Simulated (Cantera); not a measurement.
Cantera with NASA thermochemical tables; ideal gases at 1 bar, condensed phases pure. Values are per mole of reaction as written; species without (g) are pure solids or liquids, kept so even where they would boil at 1 bar. ZrN: taken at fixed stoichiometry.

**Question.** Between 300 and 2298 K, where is each reaction favourable under standard conditions?
- ZrN + 2 O2(g) = NO2(g) + ZrO2(g)

**Answer.** 
- ZrN + 2 O2(g) = NO2(g) + ZrO2(g): ΔG° is 94 kJ at 300 K and 3 kJ at 2298 K; it stays positive (K < 1). ΔH° is 81 kJ and ΔS° 34 J/K at 2298 K.
